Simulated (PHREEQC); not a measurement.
PHREEQC input (ion-association model, phreeqc.dat):

```
SOLUTION 1
  temp 25
  pressure 10
  units mmol/kgw
  pH 7 charge
  P 4.5
  K 4.5
  S(6) 0.52
  Si 1.2
  C(4) 1 CO2(g) 0
END
```

Output (species under 1e-08 mol/kgw left out):

```
Initial solution 1.

-----------------------------Solution composition------------------------------

	Elements           Molality       Moles

	C(4)              3.344e-02   3.344e-02  Equilibrium with CO2(g)
	K                 4.500e-03   4.500e-03
	P                 4.500e-03   4.500e-03
	S(6)              5.200e-04   5.200e-04
	Si                1.200e-03   1.200e-03

----------------------------Description of solution----------------------------

                                       pH  =   3.196      Charge balance
                                       pe  =   4.000
    Specific Conductance (µS/cm,  25°C)  = 736
                        Density (g/cm³)  =   0.99828
                               Volume (L)  =   1.00398
                        Activity of water  =   0.999
                 Ionic strength (mol/kgw)  =   5.660e-03
                       Mass of water (kg)  =   1.000e+00
                 Total alkalinity (eq/kg)  =  -1.040e-03
                       Total CO2 (mol/kg)  =   3.344e-02
                       Temperature (°C)  =  25.00
                           Pressure (atm)  = 10.00
                  Electrical balance (eq)  =   4.543e-17
 Percent error, 100*(Cat-|An|)/(Cat+|An|)  =   0.00
                               Iterations  =  10
                                  Total H  = 1.110273e+02
                                  Total O  = 5.559800e+01

----------------------------Distribution of species----------------------------

                                               Log       Log       Log    mole V
   Species          Molality    Activity  Molality  Activity     Gamma  cm³/mol

   H+              6.851e-04   6.374e-04    -3.164    -3.196    -0.031      0.00
   H2O             5.551e+01   9.992e-01     1.744    -0.000     0.000     18.06
C(4)          3.344e-02
   CO2             3.337e-02   3.341e-02    -1.477    -1.476     0.001     34.43
   HCO3-           2.544e-05   2.354e-05    -4.594    -4.628    -0.034     24.74
   (CO2)2          2.047e-05   2.049e-05    -4.689    -4.688     0.001     68.86
K             4.500e-03
   K+              4.489e-03   4.139e-03    -2.348    -2.383    -0.035      9.08
   KSO4-           1.109e-05   1.026e-05    -4.955    -4.989    -0.034     34.13
P             4.500e-03
   H2PO4-          4.142e-03   3.832e-03    -2.383    -2.417    -0.034     33.24
   H3PO4           3.573e-04   3.577e-04    -3.447    -3.446     0.001     47.37
   HPO4-2          5.161e-07   3.769e-07    -6.287    -6.424    -0.137      6.91
S(6)          5.200e-04
   SO4-2           4.853e-04   3.542e-04    -3.314    -3.451    -0.137     14.63
   HSO4-           2.356e-05   2.175e-05    -4.628    -4.663    -0.035     40.30
   KSO4-           1.109e-05   1.026e-05    -4.955    -4.989    -0.034     34.13
Si            1.200e-03
   H4SiO4          1.200e-03   1.202e-03    -2.921    -2.920     0.001     52.09

------------------------------Saturation indices-------------------------------

  Phase               SI** log IAP   log K(298 K,  10 atm)

  Chalcedony        0.63     -2.92   -3.55  SiO2
  CO2(g)           -0.00     -1.48   -1.47  CO2	 Pressure   1.0 atm, phi 0.994
  H2(g)           -14.44    -17.55   -3.11  H2
  H2O(g)           -1.50     -0.00    1.50  H2O
  O2(g)           -54.40    -57.30   -2.90  O2
  Quartz            1.06     -2.92   -3.98  SiO2
  SiO2(a)          -0.21     -2.92   -2.71  SiO2

**For a gas, SI = log10(fugacity). Fugacity = pressure * phi / 1 atm.
  For ideal gases, phi = 1.
```

This is a speciation only: nothing precipitates in the calculation. Saturation is exceeded, for instance for Quartz (slow to form), Chalcedony (slow to form); the values hold only as long as no solid forms. Species that the database lacks are ignored. Rows of some solids may be left out of the saturation table. The pe isn't typed and stays at its default of 4, so the indices of metals, sulfur and redox gases mean little.
